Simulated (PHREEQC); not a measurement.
Solution (25 °C): 0.41 mol/kgw NaHS, 0.0011 mol/kgw NaOH and 0.46 mol/kgw MnCl2. Closed to the air; pH follows from the charge balance.

Equilibrium calculation in PHREEQC: ion-association model, wateq4f.dat.

Q: Give the saturation index SI = log(IAP/K) of Pyrochroite (Mn(OH)2), MnS(Green) (MnS), Halite (NaCl), before anything precipitates. Which could form?

A: Pyrochroite +1.54; MnS(Green) +3.31; Halite -2.47. Supersaturated: Pyrochroite, MnS(Green). (pH 9.02.)

Caution: at this ionic strength the ion-association model is outside its range; a Pitzer model would be the better tool where its parameters exist.
